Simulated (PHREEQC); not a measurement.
Part of a PHREEQC output (ion-association model, phreeqc.dat) (species under 1e-09 mol/kgw left out):

```
Initial solution 1.

-----------------------------Solution composition------------------------------

	Elements           Molality       Moles

	B                 1.250e-03   1.250e-03
	C(4)              1.355e-05   1.355e-05  Equilibrium with CO2(g)
	Cu(2)             5.400e-04   5.400e-04
	F                 5.000e-03   5.000e-03

----------------------------Description of solution----------------------------

                                       pH  =   3.072      Charge balance
                                       pe  =   4.000
    Specific Conductance (µS/cm,  25°C)  = 431
                        Density (g/cm³)  =   0.99719
                               Volume (L)  =   1.00300
                        Activity of water  =   1.000
                 Ionic strength (mol/kgw)  =   2.488e-03
                       Mass of water (kg)  =   1.000e+00
                 Total alkalinity (eq/kg)  =  -3.920e-03
                       Total CO2 (mol/kg)  =   1.355e-05
                       Temperature (°C)  =  25.00
                  Electrical balance (eq)  =   3.159e-16
 Percent error, 100*(Cat-|An|)/(Cat+|An|)  =   0.00
                               Iterations  =  20
                                  Total H  = 1.110176e+02
                                  Total O  = 5.550874e+01

----------------------------Distribution of species----------------------------

                                               Log       Log       Log    mole V
   Species          Molality    Activity  Molality  Activity     Gamma  cm³/mol

   H+              8.911e-04   8.468e-04    -3.050    -3.072    -0.022      0.00
   H2O             5.551e+01   9.999e-01     1.744    -0.000     0.000     18.07
B             1.250e-03
   H3BO3           7.689e-04   7.694e-04    -3.114    -3.114     0.000     39.23
   BF4-            3.507e-04   3.320e-04    -3.455    -3.479    -0.024     (0)
   BF3OH-          7.316e-05   6.925e-05    -4.136    -4.160    -0.024     (0)
   BF2(OH)2-       5.670e-05   5.367e-05    -4.246    -4.270    -0.024     (0)
   BF(OH)3-        4.497e-07   4.256e-07    -6.347    -6.371    -0.024     (0)
C(4)          1.355e-05
   CO2             1.354e-05   1.355e-05    -4.868    -4.868     0.000     34.43
   HCO3-           7.508e-09   7.115e-09    -8.124    -8.148    -0.023     24.70
   CuHCO3+         1.609e-09   1.523e-09    -8.794    -8.817    -0.024     (0)
Cu(2)         5.400e-04
   Cu+2            5.286e-04   4.270e-04    -3.277    -3.370    -0.093    -26.55
   CuF+            1.141e-05   1.080e-05    -4.943    -4.967    -0.024     (0)
   CuOH+           5.327e-09   5.042e-09    -8.273    -8.297    -0.024     (0)
   CuHCO3+         1.609e-09   1.523e-09    -8.794    -8.817    -0.024     (0)
F             5.000e-03
   HF              1.764e-03   1.765e-03    -2.754    -2.753     0.000     12.50
   F-              1.469e-03   1.390e-03    -2.833    -2.857    -0.024     -1.30
   BF4-            3.507e-04   3.320e-04    -3.455    -3.479    -0.024     (0)
   BF3OH-          7.316e-05   6.925e-05    -4.136    -4.160    -0.024     (0)
   BF2(OH)2-       5.670e-05   5.367e-05    -4.246    -4.270    -0.024     (0)
   CuF+            1.141e-05   1.080e-05    -4.943    -4.967    -0.024     (0)
   HF2-            9.940e-06   9.409e-06    -5.003    -5.026    -0.024     22.08
   BF(OH)3-        4.497e-07   4.256e-07    -6.347    -6.371    -0.024     (0)

------------------------------Saturation indices-------------------------------

  Phase               SI** log IAP   log K(298 K,   1 atm)

  CO2(g)           -3.40     -4.87   -1.47  CO2	 Pressure   0.0 atm, phi 1.000
  H2(g)           -14.19    -17.29   -3.10  H2
  H2O(g)           -1.50     -0.00    1.50  H2O
  O2(g)           -54.90    -57.79   -2.89  O2

**For a gas, SI = log10(fugacity). Fugacity = pressure * phi / 1 atm.
  For ideal gases, phi = 1.
```

What share of the Cu does its main species hold, and what mean charge does dissolved Cu carry?

Cu+2 holds 98 % of the Cu; over all its species the charge per Cu is 1.98.

No solid was allowed to form. Real BF4- forms and hydrolyses slowly; the run takes it at equilibrium. Rows of some solids may be left out of the saturation table. The pe isn't typed and stays at its default of 4, so the indices of metals, sulfur and redox gases mean little. The printed conductance leaves out ions that have no diffusion coefficient in the database.
